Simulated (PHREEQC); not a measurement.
PHREEQC input (ion-association model, wateq4f.dat):

```
SOLUTION 1
  temp 25
  units mol/kgw
  pH 7 charge
  S(6) 0.01116
  Ni 0.00156
  Na 0.00092
END
```

Output (species under 1e-10 mol/kgw left out):

```
Initial solution 1.

-----------------------------Solution composition------------------------------

	Elements           Molality       Moles

	Na                9.200e-04   9.200e-04
	Ni                1.560e-03   1.560e-03
	S(6)              1.116e-02   1.116e-02

----------------------------Description of solution----------------------------

                                       pH  =   1.919      Charge balance
                                       pe  =   4.000
                        Activity of water  =   1.000
                 Ionic strength (mol/kgw)  =   2.409e-02
                       Mass of water (kg)  =   1.000e+00
                 Total alkalinity (eq/kg)  =  -1.828e-02
                       Temperature (°C)  =  25.00
                  Electrical balance (eq)  =   6.565e-12
 Percent error, 100*(Cat-|An|)/(Cat+|An|)  =   0.00
                               Iterations  =   9
                                  Total H  = 1.110307e+02
                                  Total O  = 5.555086e+01

----------------------------Distribution of species----------------------------

                                               Log       Log       Log    mole V
   Species          Molality    Activity  Molality  Activity     Gamma  cm³/mol

   H+              1.365e-02   1.205e-02    -1.865    -1.919    -0.054      0.00
   H2O             5.551e+01   9.995e-01     1.744    -0.000     0.000     18.07
Na            9.200e-04
   Na+             9.046e-04   7.808e-04    -3.044    -3.107    -0.064     (0)
   NaSO4-          1.537e-05   1.333e-05    -4.813    -4.875    -0.062     (0)
Ni            1.560e-03
   Ni+2            1.144e-03   6.296e-04    -2.942    -3.201    -0.259     (0)
   NiSO4           4.158e-04   4.181e-04    -3.381    -3.379     0.002     (0)
   Ni(SO4)2-2      1.389e-07   7.646e-08    -6.857    -7.117    -0.259     (0)
S(6)          1.116e-02
   SO4-2           6.102e-03   3.405e-03    -2.215    -2.468    -0.253     (0)
   HSO4-           4.627e-03   3.989e-03    -2.335    -2.399    -0.064     (0)
   NiSO4           4.158e-04   4.181e-04    -3.381    -3.379     0.002     (0)
   NaSO4-          1.537e-05   1.333e-05    -4.813    -4.875    -0.062     (0)
   Ni(SO4)2-2      1.389e-07   7.646e-08    -6.857    -7.117    -0.259     (0)

------------------------------Saturation indices-------------------------------

  Phase               SI** log IAP   log K(298 K,   1 atm)

  Bunsenite       -11.81      0.64   12.45  NiO
  H2(g)           -11.84    -14.99   -3.15  H2
  H2O(g)           -1.51     -0.00    1.51  H2O
  Mirabilite       -7.57     -8.68   -1.11  Na2SO4:10H2O
  Morenosite       -3.31     -5.67   -2.36  NiSO4:7H2O
  Ni(OH)2         -10.16      0.64   10.80  Ni(OH)2
  Ni4(OH)6SO4     -35.76     -3.76   32.00  Ni4(OH)6SO4
  O2(g)           -59.51    -62.40   -2.89  O2
  Retgersite       -3.63     -5.67   -2.04  NiSO4:6H2O
  Thenardite       -8.50     -8.68   -0.18  Na2SO4

**For a gas, SI = log10(fugacity). Fugacity = pressure * phi / 1 atm.
  For ideal gases, phi = 1.
```

This is a speciation only: nothing precipitates in the calculation. Rows of some solids may be left out of the saturation table. The pe isn't typed and stays at its default of 4, so the indices of metals, sulfur and redox gases mean little.
